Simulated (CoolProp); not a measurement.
A single-stage vapour-compression cycle with the fluid: evaporating at 245.15 K (dew point), condensing at 299.15 K (bubble point), superheat 5 K, subcooling 0 K, compressor efficiency 0.85, no pressure losses. The same conditions are run with several fluids, on thermodynamics alone (safety and materials aside).

Model: reference Helmholtz-energy equation of state of each fluid (R1234yf: Lemmon 2022; isobutene: Lemmon 2005; R1336mzz(E): Akasaka 2023; chloromethane (R40): Thol 2014; fluoroethane (R161): Wu 2012; R125: Lemmon 2005), in CoolProp.

| fluid | cooling COP | pressure ratio | discharge temperature (K) | refrigerating effect (kJ/kg) | volumetric capacity (kJ/m³) |
|---|---|---|---|---|---|
| R1234yf | ? | 6.50 | 307.9 | 114 | 705 |
| isobutene | 3.13 | 7.66 | ? | ? | 335 |
| R1336mzz(E) | 2.91 | ? | 302.4 | 109 | 157 |
| chloromethane (R40) | 3.12 | ? | 389.0 | ? | 742 |
| fluoroethane (R161) | ? | 6.16 | 342.1 | 305 | 1130 |
| R125 | 2.62 | 5.72 | 311.2 | 88.3 | 1360 |

### Question
Complete the blanks.

### Answer

- R1234yf, cooling COP: 2.84
- isobutene, discharge temperature (K): 317.8
- isobutene, refrigerating effect (kJ/kg): 296
- R1336mzz(E), pressure ratio: 11.1
- chloromethane (R40), pressure ratio: 7.01
- chloromethane (R40), refrigerating effect (kJ/kg): 350
- fluoroethane (R161), cooling COP: 3.06
